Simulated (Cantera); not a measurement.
# Counterflow diffusion flame

A counterflow diffusion flame at 0.650 bar, nozzles 20 mm apart: fuel side C2H4 = 1 (molar parts) at 575 K, oxidiser side O2 : N2 = 0.21 : 0.79 (molar parts) at 300 K, fuel mass flux 0.68 times the oxidiser's; mixture-averaged transport, no radiation.

Cantera simulation using GRI-Mech 3.0 (53 species, 325 reactions); the numbers are that mechanism's predictions, not measurements. GRI-Mech 3.0 was tuned for natural gas; its chemistry of ethylene as a main component is partial and can be far from experiment. GRI-Mech 3.0 has no aromatics or soot, which form on the fuel side of real flames. The maximum strain rate includes the flame's own expansion and is several times the mean.

| oxidiser flux (kg/m²/s) | max strain (1/s) | mean strain (1/s) | T max (K) | peak x OH | peak x H | peak x NO | peak x CO | peak x C2H2 |
|---|---|---|---|---|---|---|---|---|
| 0.16 | 168 | 24.9 | 2125 | 0.00808 | 0.00592 | 0.000349 | 0.0940 | 0.0879 |
| 0.2 | 204 | 31.1 | 2115 | 0.00805 | 0.00614 | 0.000339 | 0.0932 | 0.0873 |
| 0.26 | 256 | 40.5 | 2103 | 0.00800 | 0.00641 | 0.000326 | 0.0923 | 0.0869 |
| 0.32 | 306 | 49.8 | 2093 | 0.00793 | 0.00661 | 0.000313 | 0.0917 | 0.0864 |
| 0.4 | 373 | 62.3 | 2081 | 0.00783 | 0.00681 | 0.000299 | 0.0910 | 0.0859 |
| 0.51 | 462 | 79.4 | 2069 | 0.00772 | 0.00704 | 0.000281 | 0.0903 | 0.0851 |
| 0.63 | 558 | 98.1 | 2057 | 0.00762 | 0.00724 | 0.000264 | 0.0898 | 0.0844 |
| 0.8 | 690 | 125 | 2044 | 0.00748 | 0.00744 | 0.000244 | 0.0894 | 0.0834 |
| 1 | 841 | 156 | 2028 | 0.00728 | 0.00760 | 0.000222 | 0.0892 | 0.0821 |
| 1.3 | 1060 | 202 | 2009 | 0.00702 | 0.00775 | 0.000195 | 0.0894 | 0.0804 |
x: mole fraction; the columns are a selection and need not sum to one.
